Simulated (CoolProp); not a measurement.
A simple Rankine cycle with R1234yf: condensing at 314.15 K, boiler at 2.37 MPa, turbine inlet 352.1 K, turbine efficiency 0.9, pump efficiency 0.6, no recuperator. Each further row changes one setting.

Computed with CoolProp (reference Helmholtz-energy equation of state, Lemmon 2022).

| case | thermal efficiency (%) | net work (kJ/kg) | heat in (kJ/kg) | turbine exit temperature (K) | volume ratio over the turbine |
|---|---|---|---|---|---|
| as stated | 7.0 | 10.2 | 145 | 316.8 | 2.70 |
| turbine inlet 372.1 K | 7.3 | 12.7 | 175 | 341.7 | 2.48 |
| condensing temperature 306.15 K | 8.5 | 13.3 | 156 | 309.8 | 3.39 |
| boiler pressure 1.66 MPa | 4.5 | 7.29 | 163 | 335.7 | 1.66 |
| turbine efficiency 0.8 | 6.1 | 8.79 | 145 | 318.0 | 2.73 |
